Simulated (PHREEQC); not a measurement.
PHREEQC input (ion-association model, phreeqc.dat):

```
SOLUTION 1
  temp 20
  units mol/kgw
  pH 7 charge
  S(6) 0.145
  Zn 0.12
  B 0.0052
  Fe(2) 0.025
END
```

Output:

```
Initial solution 1.

-----------------------------Solution composition------------------------------

	Elements           Molality       Moles

	B                 5.200e-03   5.200e-03
	Fe(2)             2.500e-02   2.500e-02
	S(6)              1.450e-01   1.450e-01
	Zn                1.200e-01   1.200e-01

----------------------------Description of solution----------------------------

                                       pH  =   5.581      Charge balance
                                       pe  =   4.000
    Specific Conductance (µS/cm,  20°C)  = 8487
                        Density (g/cm³)  =   1.02133
                               Volume (L)  =   1.00211
                        Activity of water  =   0.997
                 Ionic strength (mol/kgw)  =   2.907e-01
                       Mass of water (kg)  =   1.000e+00
                 Total alkalinity (eq/kg)  =  -5.381e-14
                       Temperature (°C)  =  20.00
                  Electrical balance (eq)  =   6.562e-10
 Percent error, 100*(Cat-|An|)/(Cat+|An|)  =   0.00
                               Iterations  =   7
                                  Total H  = 1.110280e+02
                                  Total O  = 5.610182e+01

----------------------------Distribution of species----------------------------

                                               Log       Log       Log    mole V
   Species          Molality    Activity  Molality  Activity     Gamma  cm³/mol

   H+              3.344e-06   2.624e-06    -5.476    -5.581    -0.105      0.00
   OH-             3.832e-09   2.600e-09    -8.417    -8.585    -0.168     -3.56
   H2O             5.551e+01   9.965e-01     1.744    -0.002     0.000     18.05
B             5.200e-03
   H3BO3           5.198e-03   5.558e-03    -2.284    -2.255     0.029     38.83
   H2BO3-          1.509e-06   1.111e-06    -5.821    -5.954    -0.133     (0)
Fe(2)         2.500e-02
   Fe+2            1.543e-02   4.561e-03    -1.811    -2.341    -0.529    -21.47
   FeSO4           9.564e-03   1.023e-02    -2.019    -1.990     0.029     24.60
   FeOH+           5.228e-07   3.746e-07    -6.282    -6.426    -0.145     (0)
   FeHSO4+         2.363e-07   1.740e-07    -6.627    -6.760    -0.133     (0)
   Fe(OH)2         7.277e-13   7.780e-13   -12.138   -12.109     0.029     (0)
   Fe(OH)3-        1.458e-17   1.044e-17   -16.836   -16.981    -0.145     (0)
H(0)          9.591e-23
   H2              4.795e-23   5.127e-23   -22.319   -22.290     0.029     28.61
O(0)          0.000e+00
   O2              0.000e+00   0.000e+00   -49.473   -49.444     0.029     29.98
S(6)          1.450e-01
   SO4-2           5.393e-02   1.384e-02    -1.268    -1.859    -0.591     15.63
   ZnSO4           4.401e-02   4.706e-02    -1.356    -1.327     0.029     22.58
   Zn(SO4)2-2      1.875e-02   5.504e-03    -1.727    -2.259    -0.532    -13.33
   FeSO4           9.564e-03   1.023e-02    -2.019    -1.990     0.029     24.60
   HSO4-           4.310e-06   3.172e-06    -5.366    -5.499    -0.133     40.34
   FeHSO4+         2.363e-07   1.740e-07    -6.627    -6.760    -0.133     (0)
Zn            1.200e-01
   Zn+2            5.724e-02   1.509e-02    -1.242    -1.821    -0.579    -24.08
   ZnSO4           4.401e-02   4.706e-02    -1.356    -1.327     0.029     22.58
   Zn(SO4)2-2      1.875e-02   5.504e-03    -1.727    -2.259    -0.532    -13.33
   ZnOH+           5.803e-06   4.271e-06    -5.236    -5.369    -0.133     (0)
   Zn(OH)2         2.562e-08   2.739e-08    -7.591    -7.562     0.029     (0)
   Zn(OH)3-        4.469e-14   3.290e-14   -13.350   -13.483    -0.133     (0)
   Zn(OH)4-2       6.744e-21   1.980e-21   -20.171   -20.703    -0.532     (0)

------------------------------Saturation indices-------------------------------

  Phase               SI** log IAP   log K(293 K,   1 atm)

  H2(g)           -19.20    -22.29   -3.09  H2
  H2O(g)           -1.64     -0.00    1.63  H2O
  Melanterite      -1.94     -4.21   -2.27  FeSO4:7H2O
  O2(g)           -46.59    -49.44   -2.85  O2
  Zn(OH)2(e)       -2.16      9.34   11.50  Zn(OH)2

**For a gas, SI = log10(fugacity). Fugacity = pressure * phi / 1 atm.
  For ideal gases, phi = 1.
```

Precipitation was switched off in this run. Rows of some solids may be left out of the saturation table. The pe isn't typed and stays at its default of 4, so the indices of metals, sulfur and redox gases mean little. The printed conductance leaves out ions that have no diffusion coefficient in the database.
